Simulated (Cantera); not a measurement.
A perfectly stirred reactor is fed with 1.57 % C2H4, 0.314 % O2, 98.1 % N2, equivalence ratio 15, at 91000 Pa; it is held at 1400 K, and followed from long to short residence time.

Computed with Cantera and GRI-Mech 3.0 (53 species, 325 reactions). GRI-Mech 3.0 was tuned for natural gas; its chemistry of ethylene as a main component is partial and can be far from experiment. GRI-Mech 3.0 stops at C3 and has no aromatics, soot or wall deposition, so with more carbon than oxygen in the feed, carbon stays in small species such as C2H2 where larger ones or solid carbon would form.

Question: Predict: x(C2H4) at τ = 2.30 s; x(O2) at τ = 2.30 s; x(NO) at τ = 2.30 s; x(C2H4) at τ = 18.0 ms; x(O2) at τ = 18.0 ms; x(HCO) at τ = 18.0 ms; x(NO) at τ = 18.0 ms; x(H2O2) at τ = 18.0 ms.

Answer: 
```json
{
 "x(C2H4) at τ = 2.30 s": "0.000326",
 "x(O2) at τ = 2.30 s": "7.68e-5",
 "x(NO) at τ = 2.30 s": "2.52e-9",
 "x(C2H4) at τ = 18.0 ms": "0.00296",
 "x(O2) at τ = 18.0 ms": "0.000635",
 "x(HCO) at τ = 18.0 ms": "2.12e-8",
 "x(NO) at τ = 18.0 ms": "3.23e-8",
 "x(H2O2) at τ = 18.0 ms": "1.45e-9"
}
```
